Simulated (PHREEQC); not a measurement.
PHREEQC input (ion-association model, phreeqc.dat):

```
SOLUTION_MASTER_SPECIES
  Tma  Tma+  0  Tma  74.145  # tetramethylammonium, taken as a free cation
SOLUTION_SPECIES
  Tma+ = Tma+
    -log_k 0
    -gamma 4.0 0
SOLUTION 1
  temp 58
  units mol/kgw
  pH 7 charge
  S(6) 0.013
  Na 0.026
END
SELECTED_OUTPUT 1
  -reset false
  -pH true
  -pe true
  -ionic_strength true
  -water true
  -totals Ba Na S Tma S(-2) S(6)
  -molalities H+ Na+ Ba+2 SO4-2 OH- O2 HSO4- S-2 HS- H2S
    NaOH NaSO4- BaOH+ BaSO4 Tma+
  -equilibrium_phases Barite
PRINT
  -reset false
USE solution 1
REACTION 1
  TmaOH 1
  0 0.00833 0.0167 0.025 0.0333 0.0417 0.05 0.0583 0.0667 0.075 0.0833 0.0917 0.1 moles
EQUILIBRIUM_PHASES 1
  Barite 0 0.1
  O2(g) -0.68 10
END
```

Selected output (columns that matter, 13 of 13 rows; TMAH added (mol) added in front):

```
TMAH added (mol)	pH	mu	Ba	Tma	m_H+	m_Na+	m_Ba+2	m_SO4-2	m_OH-	m_NaSO4-	m_BaSO4	m_Tma+
0	6.7035	0.037241	2.1908e-07	0	2.3059e-07	0.02512	9.2882e-08	0.01212	5.3232e-07	0.00087975	1.262e-07	0
0.00833	10.891	0.045662	2.304e-07	0.00833	1.5133e-11	0.025166	1.043e-07	0.012166	0.00833	0.00083402	1.2595e-07	0.00833
0.0167	11.187	0.054108	2.4142e-07	0.0167	7.7248e-12	0.025204	1.154e-07	0.012204	0.0167	0.00079596	1.2571e-07	0.0167
0.025	11.356	0.062473	2.5208e-07	0.025	5.2655e-12	0.025236	1.2613e-07	0.012236	0.025	0.00076388	1.2547e-07	0.025
0.0333	11.476	0.070828	2.6253e-07	0.0333	4.0253e-12	0.025264	1.3663e-07	0.012264	0.0333	0.00073609	1.2523e-07	0.0333
0.0417	11.569	0.079278	2.7291e-07	0.0417	3.2682e-12	0.025289	1.4706e-07	0.012289	0.0417	0.00071138	1.2498e-07	0.0417
0.05	11.643	0.087621	2.83e-07	0.05	2.7669e-12	0.02531	1.5719e-07	0.01231	0.05	0.00068968	1.2474e-07	0.05
0.0583	11.706	0.09596	2.9296e-07	0.0583	2.406e-12	0.02533	1.6717e-07	0.01233	0.0583	0.0006702	1.245e-07	0.0583
0.0667	11.761	0.1044	3.029e-07	0.0667	2.1305e-12	0.025348	1.7714e-07	0.012348	0.0667	0.00065236	1.2426e-07	0.0667
0.075	11.808	0.11273	3.1261e-07	0.075	1.9175e-12	0.025364	1.8685e-07	0.012364	0.075	0.00063631	1.2402e-07	0.075
0.0833	11.85	0.12106	3.222e-07	0.0833	1.7459e-12	0.025378	1.9645e-07	0.012379	0.0833	0.00062159	1.2379e-07	0.0833
0.0917	11.889	0.12948	3.3181e-07	0.0917	1.603e-12	0.025392	2.0605e-07	0.012392	0.0917	0.00060788	1.2355e-07	0.0917
0.1	11.924	0.13781	3.4121e-07	0.1	1.4847e-12	0.025405	2.1544e-07	0.012405	0.1	0.00059534	1.2331e-07	0.1
```

(CH3)4N+ isn't in the database: it is added as a free cation with an ion size of 4 Å. At this temperature some constants are extrapolated from 25 °C, and those without enthalpy data are left unchanged.
